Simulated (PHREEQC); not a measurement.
Part of a PHREEQC output (ion-association model, phreeqc.dat) (species under 1e-09 mol/kgw left out):

```
Initial solution 1.

-----------------------------Solution composition------------------------------

	Elements           Molality       Moles

	F                 3.358e-02   3.358e-02
	N(-3)             3.136e-02   3.136e-02
	Si                1.800e-04   1.800e-04

----------------------------Description of solution----------------------------

                                       pH  =   4.471      Charge balance
                                       pe  =   4.000
    Specific Conductance (µS/cm,  25°C)  = 3599
                        Density (g/cm³)  =   0.99769
                               Volume (L)  =   1.00352
                        Activity of water  =   0.999
                 Ionic strength (mol/kgw)  =   3.158e-02
                       Mass of water (kg)  =   1.000e+00
                 Total alkalinity (eq/kg)  =  -2.220e-03
                       Temperature (°C)  =  25.00
                  Electrical balance (eq)  =   1.187e-17
 Percent error, 100*(Cat-|An|)/(Cat+|An|)  =   0.00
                               Iterations  =   9
                                  Total H  = 1.111394e+02
                                  Total O  = 5.550622e+01

----------------------------Distribution of species----------------------------

                                               Log       Log       Log    mole V
   Species          Molality    Activity  Molality  Activity     Gamma  cm³/mol

   H+              3.877e-05   3.381e-05    -4.412    -4.471    -0.059      0.00
   H2O             5.551e+01   9.989e-01     1.744    -0.000     0.000     18.07
F             3.358e-02
   F-              3.088e-02   2.597e-02    -1.510    -1.586    -0.075     -1.18
   HF              1.307e-03   1.317e-03    -2.884    -2.880     0.003     12.50
   SiF6-2          1.798e-04   9.425e-05    -3.745    -4.026    -0.281     43.12
   HF2-            1.549e-04   1.312e-04    -3.810    -3.882    -0.072     22.20
N(-3)         3.136e-02
   NH4+            3.136e-02   2.614e-02    -1.504    -1.583    -0.079     18.08
   NH3             4.374e-07   4.405e-07    -6.359    -6.356     0.003     24.42
Si            1.800e-04
   SiF6-2          1.798e-04   9.425e-05    -3.745    -4.026    -0.281     43.12
   H4SiO4          1.535e-07   1.546e-07    -6.814    -6.811     0.003     52.08

------------------------------Saturation indices-------------------------------

  Phase               SI** log IAP   log K(298 K,   1 atm)

  Chalcedony       -3.26     -6.81   -3.55  SiO2
  H2(g)           -16.99    -20.09   -3.10  H2
  H2O(g)           -1.50     -0.00    1.50  H2O
  NH3(g)           -8.15     -6.36    1.80  NH3
  O2(g)           -49.30    -52.20   -2.89  O2
  Quartz           -2.83     -6.81   -3.98  SiO2
  SiO2(a)          -4.10     -6.81   -2.71  SiO2

**For a gas, SI = log10(fugacity). Fugacity = pressure * phi / 1 atm.
  For ideal gases, phi = 1.
```

Task: What share of the F does its main species hold, and what mean charge does dissolved F carry?

Result: F- holds 92 % of the F; over all its species the charge per F is -0.94.

Precipitation was switched off in this run. SiF6-2 is the database's only silicon fluoride. Rows of some solids may be left out of the saturation table. The pe isn't typed and stays at its default of 4, so the indices of metals, sulfur and redox gases mean little.
